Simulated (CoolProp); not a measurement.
R1234yf at 300.33 K and 14.9 MPa is throttled through a valve to 6.11 MPa with no heat exchange. Each further row changes one setting.

The numbers come from the reference Helmholtz-energy equation of state, Lemmon 2022 in CoolProp.

| case | temperature change (K) | final density (kg/m³) |
|---|---|---|
| as stated | +1.4 | 1120 |
| outlet pressure 1.83 MPa | +1.6 | 1090 |
| outlet pressure 7.94 MPa | +1.2 | 1130 |
